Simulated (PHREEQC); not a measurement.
Part of a PHREEQC output (ion-association model, phreeqc.dat) (species under 1e-09 mol/kgw left out):

```
Initial solution 1.

-----------------------------Solution composition------------------------------

	Elements           Molality       Moles

	Ca                1.100e-03   1.100e-03
	Cl                1.522e-01   1.522e-01
	Na                1.500e-01   1.500e-01
	S(6)              1.630e-01   1.630e-01
	Zn                1.500e-01   1.500e-01

----------------------------Description of solution----------------------------

                                       pH  =   2.140      Charge balance
                                       pe  =   4.000
    Specific Conductance (µS/cm,  40°C)  = 33571
                        Density (g/cm³)  =   1.02264
                               Volume (L)  =   1.01148
                        Activity of water  =   0.991
                 Ionic strength (mol/kgw)  =   4.668e-01
                       Mass of water (kg)  =   1.000e+00
                 Total alkalinity (eq/kg)  =  -2.600e-02
                       Temperature (°C)  =  40.00
                  Electrical balance (eq)  =   9.100e-14
 Percent error, 100*(Cat-|An|)/(Cat+|An|)  =   0.00
                               Iterations  =  11
                                  Total H  = 1.110384e+02
                                  Total O  = 5.615822e+01

----------------------------Distribution of species----------------------------

                                               Log       Log       Log    mole V
   Species          Molality    Activity  Molality  Activity     Gamma  cm³/mol

   H+              9.506e-03   7.245e-03    -2.022    -2.140    -0.118      0.00
   H2O             5.551e+01   9.911e-01     1.744    -0.004     0.000     18.16
Ca            1.100e-03
   Ca+2            6.910e-04   1.755e-04    -3.160    -3.756    -0.595    -16.66
   CaSO4           3.742e-04   4.167e-04    -3.427    -3.380     0.047      7.96
   CaHSO4+         3.473e-05   2.519e-05    -4.459    -4.599    -0.139     (0)
Cl            1.522e-01
   Cl-             1.391e-01   9.005e-02    -0.857    -1.046    -0.189     18.95
   ZnCl+           1.136e-02   7.368e-03    -1.945    -2.133    -0.188     -3.44
   ZnCl2           6.609e-04   7.358e-04    -3.180    -3.133     0.047     77.90
   ZnCl3-          1.249e-04   8.100e-05    -3.903    -4.092    -0.188     15.14
   ZnCl4-2         1.925e-05   4.094e-06    -4.716    -5.388    -0.672    151.24
   ZnOHCl          5.933e-09   6.606e-09    -8.227    -8.180     0.047     (0)
Na            1.500e-01
   Na+             1.405e-01   9.991e-02    -0.852    -1.000    -0.148     -0.08
   NaSO4-          9.532e-03   6.576e-03    -2.021    -2.182    -0.161     19.46
S(6)          1.630e-01
   SO4-2           5.889e-02   1.200e-02    -1.230    -1.921    -0.691     18.60
   ZnSO4           4.566e-02   5.084e-02    -1.340    -1.294     0.047     19.74
   HSO4-           1.646e-02   1.194e-02    -1.784    -1.923    -0.139     41.66
   Zn(SO4)2-2      1.603e-02   4.441e-03    -1.795    -2.353    -0.557      1.90
   NaSO4-          9.532e-03   6.576e-03    -2.021    -2.182    -0.161     19.46
   CaSO4           3.742e-04   4.167e-04    -3.427    -3.380     0.047      7.96
   CaHSO4+         3.473e-05   2.519e-05    -4.459    -4.599    -0.139     (0)
Zn            1.500e-01
   Zn+2            7.615e-02   1.619e-02    -1.118    -1.791    -0.672    -24.93
   ZnSO4           4.566e-02   5.084e-02    -1.340    -1.294     0.047     19.74
   Zn(SO4)2-2      1.603e-02   4.441e-03    -1.795    -2.353    -0.557      1.90
   ZnCl+           1.136e-02   7.368e-03    -1.945    -2.133    -0.188     -3.44
   ZnCl2           6.609e-04   7.358e-04    -3.180    -3.133     0.047     77.90
   ZnCl3-          1.249e-04   8.100e-05    -3.903    -4.092    -0.188     15.14
   ZnCl4-2         1.925e-05   4.094e-06    -4.716    -5.388    -0.672    151.24
   ZnOH+           9.892e-09   7.177e-09    -8.005    -8.144    -0.139     (0)
   ZnOHCl          5.933e-09   6.606e-09    -8.227    -8.180     0.047     (0)

------------------------------Saturation indices-------------------------------

  Phase               SI** log IAP   log K(313 K,   1 atm)

  Gypsum           -1.09     -5.68   -4.60  CaSO4:2H2O
  H2(g)           -12.36    -15.49   -3.13  H2
  H2O(g)           -1.14     -0.00    1.14  H2O
  Halite           -3.63     -2.05    1.58  NaCl
  O2(g)           -53.81    -56.80   -2.98  O2
  Zn(OH)2(e)       -9.02      2.48   11.50  Zn(OH)2

**For a gas, SI = log10(fugacity). Fugacity = pressure * phi / 1 atm.
  For ideal gases, phi = 1.
```

Q: What share of the Na does its main species hold, and what mean charge does dissolved Na carry?

A: Na+ holds 94 % of the Na; over all its species the charge per Na is 0.87.

No solid was allowed to form. Species that the database lacks are ignored. At this temperature some constants are extrapolated from 25 °C, and those without enthalpy data are left unchanged. Rows of some solids may be left out of the saturation table. The pe isn't typed and stays at its default of 4, so the indices of metals, sulfur and redox gases mean little. The printed conductance leaves out ions that have no diffusion coefficient in the database. Solids whose constants lack an enthalpy keep their 25 °C log K in the table.
